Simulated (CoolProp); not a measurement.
A simple Rankine cycle with isopentane: condensing at 290.15 K, boiler at 1.37 MPa, turbine inlet 407.4 K, turbine efficiency 0.65, pump efficiency 0.7, no recuperator. Each further row changes one setting.

Values from CoolProp's reference Helmholtz-energy equation of state, Lemmon 2006. It is a short technical equation, of lower accuracy than the large ones.

```tsv
case	thermal efficiency (%)	net work (kJ/kg)	heat in (kJ/kg)	turbine exit temperature (K)	volume ratio over the turbine
as stated	13.4	70.9	530	350.8	23.1
turbine inlet 427.4 K	13.2	77.0	582	373.8	21.9
condensing temperature 282.15 K	14.3	78.3	548	346.5	31.3
boiler pressure 0.959 MPa	12.2	66.7	548	362.0	14.7
turbine efficiency 0.55	11.2	59.5	530	356.7	23.5
```
